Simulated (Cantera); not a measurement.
Cantera run:

```python
import numpy as np
import cantera as ct

gas_names = """
    C CN C2 CCN CNC C2N2 C3 C4 C4N2 C5 N N2 Si SiC SiC2 SiN Si2 Si2C Si2N Si3
""".split()
cond_names = """
    C(gr) Si(cr) Si(L) SiC(b) Si3N4(a)
""".split()


# ... load() reads the species with a 1 bar reference pressure and builds the phases ...
atoms = {
    'SiC': {'Si': 1, 'C': 1},
    'N2': {'N': 2},
}
top_T = {'C(gr)': 4500, 'SiC(b)': 3050, 'Si3N4(a)': 2400}  # K; cautious upper limits of use, not melting points


# ... equilibrate(T, P, feed) seeds the gas with the atoms and calls Mixture.equilibrate('TP', solver="gibbs", rtol=1e-10, max_steps=50000) ...
results = []
feed = {'SiC': 1, 'N2': 3.5}  # mol
for P in [1, 10, 100, 1000, 10000, 100000, 1000000]:
    for T in [2198, 2248, 2298, 2348, 2398, 2448, 2498, 2548, 2598, 2648, 2698]:
        mix = equilibrate(T, P, feed)
        results.append((T, P, feed, dict(zip(mix.species_names, mix.species_moles))))

for T, P, feed, n in results:
    print(f"{T:7g} {P:10.4g}  " + (" + ".join(c for c in cond_names if n.get(c, 0) > 1e-12) or "gas only"))
```

Output:

```
   2198          1  C(gr)
   2248          1  C(gr)
   2298          1  C(gr)
   2348          1  C(gr)
   2398          1  C(gr)
   2448          1  C(gr)
   2498          1  gas only
   2548          1  gas only
   2598          1  gas only
   2648          1  gas only
   2698          1  gas only
   2198         10  C(gr)
   2248         10  C(gr)
   2298         10  C(gr)
   2348         10  C(gr)
   2398         10  C(gr)
   2448         10  C(gr)
   2498         10  C(gr)
   2548         10  C(gr)
   2598         10  C(gr)
   2648         10  gas only
   2698         10  gas only
   2198        100  C(gr) + SiC(b)
   2248        100  C(gr) + SiC(b)
   2298        100  C(gr) + SiC(b)
   2348        100  C(gr)
   2398        100  C(gr)
   2448        100  C(gr)
   2498        100  C(gr)
   2548        100  C(gr)
   2598        100  C(gr)
   2648        100  C(gr)
   2698        100  C(gr)
   2198       1000  C(gr) + SiC(b)
   2248       1000  C(gr) + SiC(b)
   2298       1000  C(gr) + SiC(b)
   2348       1000  C(gr) + SiC(b)
   2398       1000  C(gr) + SiC(b)
   2448       1000  C(gr) + SiC(b)
   2498       1000  C(gr) + SiC(b)
   2548       1000  C(gr)
   2598       1000  C(gr)
   2648       1000  C(gr)
   2698       1000  C(gr)
   2198      1e+04  C(gr) + SiC(b)
   2248      1e+04  C(gr) + SiC(b)
   2298      1e+04  C(gr) + SiC(b)
   2348      1e+04  C(gr) + SiC(b)
   2398      1e+04  C(gr) + SiC(b)
   2448      1e+04  C(gr) + SiC(b)
   2498      1e+04  C(gr) + SiC(b)
   2548      1e+04  C(gr) + SiC(b)
   2598      1e+04  C(gr) + SiC(b)
   2648      1e+04  C(gr) + SiC(b)
   2698      1e+04  C(gr) + SiC(b)
   2198      1e+05  C(gr) + SiC(b)
   2248      1e+05  C(gr) + SiC(b)
   2298      1e+05  C(gr) + SiC(b)
   2348      1e+05  C(gr) + SiC(b)
   2398      1e+05  C(gr) + SiC(b)
   2448      1e+05  C(gr) + SiC(b)
   2498      1e+05  C(gr) + SiC(b)
   2548      1e+05  C(gr) + SiC(b)
   2598      1e+05  C(gr) + SiC(b)
   2648      1e+05  C(gr) + SiC(b)
   2698      1e+05  C(gr) + SiC(b)
   2198      1e+06  SiC(b)
   2248      1e+06  SiC(b)
   2298      1e+06  SiC(b)
   2348      1e+06  SiC(b)
   2398      1e+06  SiC(b)
   2448      1e+06  SiC(b)
   2498      1e+06  SiC(b)
   2548      1e+06  SiC(b)
   2598      1e+06  C(gr) + SiC(b)
   2648      1e+06  C(gr) + SiC(b)
   2698      1e+06  C(gr) + SiC(b)
```

Method: chemical equilibrium by Gibbs-energy minimisation in Cantera with the NASA 1993 tables (ideal gas, pure condensed phases).
